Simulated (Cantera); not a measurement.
**Reactions in the system Ca-N-O**

Source: NASA polynomial tables (part measured, part estimated), evaluated in Cantera. Values are per mole of reaction as written; species without (g) are pure solids or liquids, kept so even where they would boil at 1 bar.

2 NO2(g) + 4 Ca → N2(g) + 4 CaO

```json
[
 {"T (K)": "300", "ΔH° (kJ)": "-2608.7", "ΔS° (J/K)": "-305.8", "ΔG° (kJ)": "-2517.0", "log10 K": "438.24", "condensed phases": "Ca(s), CaO(s)"},
 {"T (K)": "1048", "ΔH° (kJ)": "-2598.5", "ΔS° (J/K)": "-285.9", "ΔG° (kJ)": "-2298.8", "log10 K": "114.58", "condensed phases": "Ca(s), CaO(s)"},
 {"T (K)": "1148", "ΔH° (kJ)": "-2632.6", "ΔS° (J/K)": "-316.5", "ΔG° (kJ)": "-2269.2", "log10 K": "103.25", "condensed phases": "Ca(l), CaO(s)"},
 {"T (K)": "1248", "ΔH° (kJ)": "-2633.4", "ΔS° (J/K)": "-317.2", "ΔG° (kJ)": "-2237.6", "log10 K": "93.65", "condensed phases": "Ca(l), CaO(s)"},
 {"T (K)": "1348", "ΔH° (kJ)": "-2634.1", "ΔS° (J/K)": "-317.7", "ΔG° (kJ)": "-2205.8", "log10 K": "85.47", "condensed phases": "Ca(l), CaO(s)"},
 {"T (K)": "1448", "ΔH° (kJ)": "-2634.6", "ΔS° (J/K)": "-318.1", "ΔG° (kJ)": "-2174.0", "log10 K": "78.42", "condensed phases": "Ca(l), CaO(s)"},
 {"T (K)": "1548", "ΔH° (kJ)": "-2635.1", "ΔS° (J/K)": "-318.4", "ΔG° (kJ)": "-2142.2", "log10 K": "72.28", "condensed phases": "Ca(l), CaO(s)"},
 {"T (K)": "1648", "ΔH° (kJ)": "-2635.4", "ΔS° (J/K)": "-318.6", "ΔG° (kJ)": "-2110.3", "log10 K": "66.89", "condensed phases": "Ca(l), CaO(s)"},
 {"T (K)": "1748", "ΔH° (kJ)": "-2635.6", "ΔS° (J/K)": "-318.7", "ΔG° (kJ)": "-2078.5", "log10 K": "62.11", "condensed phases": "Ca(l), CaO(s)"}
]
```

2 CaO + N(g) → NO2(g) + 2 Ca(g)

```csv
T (K),ΔH° (kJ),ΔS° (J/K),ΔG° (kJ),log10 K
300,1187.2,320.0,1091.2,-190.00
1048,1162.5,279.2,869.9,-43.36
1148,1159.1,276.1,842.1,-38.32
1248,1155.7,273.3,814.6,-34.10
1348,1152.2,270.6,787.5,-30.51
1448,1148.7,268.1,760.5,-27.43
1548,1145.2,265.7,733.8,-24.76
1648,1141.5,263.5,707.4,-22.42
1748,1137.9,261.3,681.1,-20.35
```
